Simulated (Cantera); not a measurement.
Charge: 1 mol CHF₃, 0.017 mol Si, at 1200 K and 1.30 Pa.

Equilibrium computed with Cantera from the NASA thermochemical tables; the gas is ideal and each condensed phase is pure. Candidate condensed phases: C, C₆H₆, C₇H₈, C₈H₁₈, Si, SiC; 113 gas species. Gases not in the tables: C₂F₆ and larger saturated fluorocarbons. Rates play no part.

Base state: HF 0.667, CF₄ 0.322, SiF₄ 0.0113, CF₂ 2.43e-5, F 1.21e-5 (mole fractions); condensed: C(graphite).

What changes in the equilibrium state with this change: Si from 0.017 to 0.93 mol?


| species | before | after |
|---|---|---|
| SiF₄ | 0.0113 | 0.579 |
| H₂ | <1e-9 | 0.390 |
| SiF₃ | <1e-9 | 0.0168 |
| HF | 0.667 | 0.0127 |
| CF₄ | 0.322 | <1e-9 |
| SiHF₃ | <1e-9 | 0.000585 |
| SiF₂ | <1e-9 | 0.000534 |
| H | <1e-9 | 3.42e-5 |
| C(graphite), mol | 0.517 | 0.822 |
| SiC(s), mol | 0 | 0.178 |
The tables' values for SiF₃, SiF₂ are old estimates; treat these amounts as uncertain.
